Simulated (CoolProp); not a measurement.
A single-stage vapour-compression cycle with the fluid: evaporating at 306.15 K (dew point), condensing at 342.15 K (bubble point), superheat 10 K, subcooling 5 K, compressor efficiency 0.9, no pressure losses. The same conditions are run with several fluids, on thermodynamics alone (safety and materials aside).

The numbers come from the reference Helmholtz-energy equation of state of each fluid (propane: Lemmon 2009; diethyl ether: Thol 2014; n-perfluorohexane: Gao 2022; vinyl chloride: Thol 2022; propyne: Polt 1992; CH2F2 (R32): Tillner-Roth 1997) in CoolProp. The equations of Platzer and Polt are older, rougher fits.

### Question
Rank propane, diethyl ether, n-perfluorohexane, vinyl chloride, propyne, CH2F2 (R32) by cooling COP, highest first.

### Answer
diethyl ether (6.89), vinyl chloride (6.78), propyne (6.63), n-perfluorohexane (6.29), propane (5.94), CH2F2 (R32) (5.38)

```json
[
 {"fluid": "propane", "pressure ratio": "2.19", "discharge temperature (K)": "356.1", "refrigerating effect (kJ/kg)": "249", "volumetric capacity (kJ/m³)": "5900"},
 {"fluid": "diethyl ether", "pressure ratio": "3.12", "discharge temperature (K)": "346.0", "refrigerating effect (kJ/kg)": "302", "volumetric capacity (kJ/m³)": "851"},
 {"fluid": "n-perfluorohexane", "pressure ratio": "3.61", "discharge temperature (K)": "342.1", "refrigerating effect (kJ/kg)": "65.8", "volumetric capacity (kJ/m³)": "360"},
 {"fluid": "vinyl chloride", "pressure ratio": "2.46", "discharge temperature (K)": "368.8", "refrigerating effect (kJ/kg)": "275", "volumetric capacity (kJ/m³)": "3540"},
 {"fluid": "propyne", "pressure ratio": "2.43", "discharge temperature (K)": "364.3", "refrigerating effect (kJ/kg)": "393", "volumetric capacity (kJ/m³)": "4910"},
 {"fluid": "CH2F2 (R32)", "pressure ratio": "2.29", "discharge temperature (K)": "378.3", "refrigerating effect (kJ/kg)": "201", "volumetric capacity (kJ/m³)": "10900"}
]
```

The compression ends wet for: n-perfluorohexane.
